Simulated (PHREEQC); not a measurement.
A made-up water analysis in mg/kgw, 80 °C, pH 7.75:

```json
[
 {"constituent": "Na", "mg/kgw": "3090"},
 {"constituent": "K", "mg/kgw": "813"},
 {"constituent": "Ca", "mg/kgw": "195"},
 {"constituent": "Mg", "mg/kgw": "227"},
 {"constituent": "Cl", "mg/kgw": "5120"},
 {"constituent": "S(6) as SO4", "mg/kgw": "1730"},
 {"constituent": "Alkalinity as HCO3", "mg/kgw": "48.1"}
]
```

Cl is adjusted to close the charge balance.
Valence states are taken as typed.

Model: Pitzer model, pitzer.dat, run in PHREEQC.

**Question.** Give the saturation index SI = log(IAP/K) of Syngenite (K2Ca(SO4)2:H2O), Gypsum (CaSO4:2H2O), Arcanite (K2SO4), Halite (NaCl), before anything precipitates. Which could form?

**Answer.** Syngenite -4.39; Gypsum -0.71; Arcanite -4.70; Halite -3.62. All of them are undersaturated. (pH 7.75.)

Constants without temperature data keep their 25 °C values here.

A positive SI says that a solid can form, not how fast.
